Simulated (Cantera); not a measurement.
Cantera run:

```python
import numpy as np
import cantera as ct

gas_names = """
    TiCL3 CCL4 CH3 C3H8
""".split()
cond_names = """
    TiC(s) TiC(L) TiCL4(L) TiCL2(s)
""".split()


# ... load() reads the species with a 1 bar reference pressure and builds the phases ...
species = {s.name: s for s in load("nasa_gas.yaml", gas_names) + load("nasa_condensed.yaml", cond_names)}
# Each term lists the table entries of one substance; the one whose range holds T is used.
reactions = {
    '8 TiCl3(g) + CCl4(g) = TiC + 7 TiCl4':
        [(-8, ['TiCL3']), (-1, ['CCL4']), (1, ['TiC(s)', 'TiC(L)']), (7, ['TiCL4(L)'])],
    '4 TiCl2 + CCl4(g) + 8 CH3(g) = 3 C3H8(g) + 4 TiCl3(g)':
        [(-4, ['TiCL2(s)']), (-1, ['CCL4']), (-8, ['CH3']), (3, ['C3H8']), (4, ['TiCL3'])],
}


def pick(names, T):
    return next(species[n] for n in names if species[n].thermo.min_temp <= T <= species[n].thermo.max_temp)


results = []
for label, terms in reactions.items():
    print(label)
    print("     T/K   dH/kJ  dS/(J/K)   dG/kJ   log10 K")
    for T in [300, 375, 400, 425, 450, 475, 500, 525, 550]:
        used = [(nu, pick(names, T)) for nu, names in terms]
        dH = sum(nu * s.thermo.h(T) for nu, s in used) / 1e6
        dS = sum(nu * s.thermo.s(T) for nu, s in used) / 1e3
        dG = dH - T * dS / 1e3
        logK = -dG * 1e6 / (ct.gas_constant * T * np.log(10))
        results.append((label, T, dH, dS, dG, logK, [s.name for _, s in used]))
        print(f"{T:8g} {dH:8.1f} {dS:8.1f} {dG:8.1f} {logK:8.2f}")
```

Output:

```
8 TiCl3(g) + CCl4(g) = TiC + 7 TiCl4
     T/K   dH/kJ  dS/(J/K)   dG/kJ   log10 K
     300  -1402.3  -1051.6  -1086.8   189.22
     375  -1374.7   -969.6  -1011.1   140.84
     400  -1366.0   -947.1   -987.2   128.91
     425  -1357.5   -926.4   -963.8   118.45
     450  -1349.2   -907.3   -940.9   109.21
     475  -1340.9   -889.5   -918.4   100.99
     500  -1332.8   -872.8   -896.4    93.64
     525  -1324.7   -857.1   -874.8    87.03
     550  -1316.7   -842.2   -853.5    81.06
4 TiCl2 + CCl4(g) + 8 CH3(g) = 3 C3H8(g) + 4 TiCl3(g)
     T/K   dH/kJ  dS/(J/K)   dG/kJ   log10 K
     300  -1489.1   -134.0  -1448.9   252.27
     375  -1500.0   -166.5  -1437.5   200.24
     400  -1503.2   -174.7  -1433.3   187.16
     425  -1506.2   -182.1  -1428.8   175.61
     450  -1509.0   -188.6  -1424.2   165.31
     475  -1511.7   -194.3  -1419.4   156.08
     500  -1514.2   -199.5  -1414.5   147.77
     525  -1516.6   -204.1  -1409.4   140.23
     550  -1518.8   -208.3  -1404.3   133.36
```

Standard-state values (1 bar) from the NASA 1993 polynomials, evaluated with Cantera. TiC: taken at fixed stoichiometry. Condensed species are held in their standard states even where they would react or evaporate.
